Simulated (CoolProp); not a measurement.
A single-stage vapour-compression cycle with the fluid: evaporating at 232.15 K (dew point), condensing at 301.15 K (bubble point), superheat 8 K, subcooling 2 K, compressor efficiency 0.85, no pressure losses. The same conditions are run with several fluids, on thermodynamics alone (safety and materials aside).

Computed with CoolProp (reference Helmholtz-energy equation of state of each fluid (isobutane: Bücker 2006; R507A: Lemmon 2003; R115: Lemmon 2016; CH2F2 (R32): Tillner-Roth 1997; R236FA: Pan 2012; 1-butene: Lemmon 2005)). Blends and air are pseudo-pure fits.

| fluid | cooling COP | pressure ratio | discharge temperature (K) | refrigerating effect (kJ/kg) | volumetric capacity (kJ/m³) |
|---|---|---|---|---|---|
| isobutane | 2.14 | 14.0 | 320.8 | 250 | 201 |
| R507A | 1.89 | 10.5 | 326.5 | 108 | 747 |
| R115 | 1.78 | 10.4 | 306.8 | 63.6 | 477 |
| CH2F2 (R32) | 2.03 | 10.8 | 401.5 | 261 | 1210 |
| R236FA | 2.02 | 21.8 | 312.2 | 104 | 111 |
| 1-butene | 2.22 | 15.7 | 334.2 | 288 | 170 |
